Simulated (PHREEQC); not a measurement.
Part of a PHREEQC output (ion-association model, wateq4f.dat) (species under 1e-09 mol/kgw left out):

```
Initial solution 1.

-----------------------------Solution composition------------------------------

	Elements           Molality       Moles

	C(4)              5.560e-06   5.560e-06  Equilibrium with CO2(g)
	Cl                8.500e-02   8.500e-02
	Mg                1.400e-03   1.400e-03
	S(6)              1.400e-03   1.400e-03

----------------------------Description of solution----------------------------

                                       pH  =   1.164      Charge balance
                                       pe  =   4.000
                        Activity of water  =   0.997
                 Ionic strength (mol/kgw)  =   8.803e-02
                       Mass of water (kg)  =   1.000e+00
                 Total alkalinity (eq/kg)  =  -8.500e-02
                       Total CO2 (mol/kg)  =   5.560e-06
                       Temperature (°C)  =  70.00
                  Electrical balance (eq)  =  -5.535e-17
 Percent error, 100*(Cat-|An|)/(Cat+|An|)  =  -0.00
                               Iterations  =  19
                                  Total H  = 1.110974e+02
                                  Total O  = 5.551183e+01

----------------------------Distribution of species----------------------------

                                               Log       Log       Log    mole V
   Species          Molality    Activity  Molality  Activity     Gamma  cm³/mol

   H+              8.375e-02   6.851e-02    -1.077    -1.164    -0.087      0.00
   H2O             5.551e+01   9.971e-01     1.744    -0.001     0.000     18.43
C(4)          5.560e-06
   CO2             5.560e-06   5.674e-06    -5.255    -5.246     0.009     (0)
Cl            8.500e-02
   Cl-             8.500e-02   6.427e-02    -1.071    -1.192    -0.121     (0)
Mg            1.400e-03
   Mg+2            1.384e-03   5.384e-04    -2.859    -3.269    -0.410     (0)
   MgSO4           1.585e-05   1.617e-05    -4.800    -4.791     0.009     (0)
S(6)          1.400e-03
   HSO4-           1.254e-03   9.636e-04    -2.902    -3.016    -0.114     (0)
   SO4-2           1.305e-04   4.680e-05    -3.884    -4.330    -0.445     (0)
   MgSO4           1.585e-05   1.617e-05    -4.800    -4.791     0.009     (0)

------------------------------Saturation indices-------------------------------

  Phase               SI** log IAP   log K(343 K,   1 atm)

  Brucite         -15.18     -0.94   14.24  Mg(OH)2
  CO2(g)           -3.40     -5.25   -1.85  CO2
  Epsomite         -5.74     -7.61   -1.87  MgSO4:7H2O
  H2(g)           -10.33    -13.65   -3.32  H2
  H2O(g)           -0.50     -0.00    0.50  H2O
  Magnesite       -14.00    -22.62   -8.62  MgCO3
  O2(g)           -49.38    -52.47   -3.09  O2

**For a gas, SI = log10(fugacity). Fugacity = pressure * phi / 1 atm.
  For ideal gases, phi = 1.
```

Q: What share of the S does its main species hold, and what mean charge does dissolved S carry?

A: HSO4- holds 90 % of the S; over all its species the charge per S is -1.08.

No solid was allowed to form. Away from 25 °C the constants follow the database's enthalpies or fits; those with neither stay at their 25 °C values. Rows of some solids may be left out of the saturation table. The pe isn't typed and stays at its default of 4, so the indices of metals, sulfur and redox gases mean little. Solids whose constants lack an enthalpy keep their 25 °C log K in the table.
